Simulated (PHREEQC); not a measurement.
Dissolve 0.055 mmol/kgw CaSO4, 16 mmol/kgw Na2HPO4 and 77 mmol/kgw NaCl at 50 °C. Closed to the air; pH follows from the charge balance.

Equilibrium calculation in PHREEQC: ion-association model, wateq4f.dat.

### Question
Give the saturation index SI = log(IAP/K) of Hydroxyapatite (Ca5(PO4)3OH), Halite (NaCl), Gypsum (CaSO4:2H2O), before anything precipitates. Which could form?

### Answer
Hydroxyapatite +6.06; Halite -3.96; Gypsum -5.80. Supersaturated: Hydroxyapatite. (pH 8.87.)

H3PO4, which wateq4f.dat lacks, is added to it with the constant of phreeqc.dat. Constants without temperature data keep their 25 °C values here.

A positive SI says that a solid can form, not how fast.
